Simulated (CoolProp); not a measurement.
A single-stage vapour-compression cycle with the fluid: evaporating at 258.15 K (dew point), condensing at 328.15 K (bubble point), superheat 8 K, subcooling 8 K, compressor efficiency 0.6, no pressure losses. The same conditions are run with several fluids, on thermodynamics alone (safety and materials aside).

The numbers come from the reference Helmholtz-energy equation of state of each fluid (R245ca: Zhou 2016; CF3OCH3 (HFE-143m): Akasaka 2012; R404A: Lemmon 2003; n-butane: Bücker 2006; cis-2-butene: Lemmon 2005; ammonia: Gao 2020) in CoolProp. Blends and air are pseudo-pure fits.

Question: Rank R245ca, CF3OCH3 (HFE-143m), R404A, n-butane, cis-2-butene, ammonia by cooling COP, highest first.

Answer: cis-2-butene (1.79), R245ca (1.73), n-butane (1.72), ammonia (1.68), CF3OCH3 (HFE-143m) (1.60), R404A (1.38)

| fluid | pressure ratio | discharge temperature (K) | refrigerating effect (kJ/kg) | volumetric capacity (kJ/m³) |
|---|---|---|---|---|
| R245ca | 17.9 | 363.1 | 148 | 142 |
| CF3OCH3 (HFE-143m) | 8.73 | 363.9 | 126 | 876 |
| R404A | 7.16 | 364.4 | 93.8 | 1650 |
| n-butane | 10.0 | 360.2 | 262 | 397 |
| cis-2-butene | 10.9 | 383.0 | 305 | 369 |
| ammonia | 9.78 | 539.0 | 1040 | 1970 |
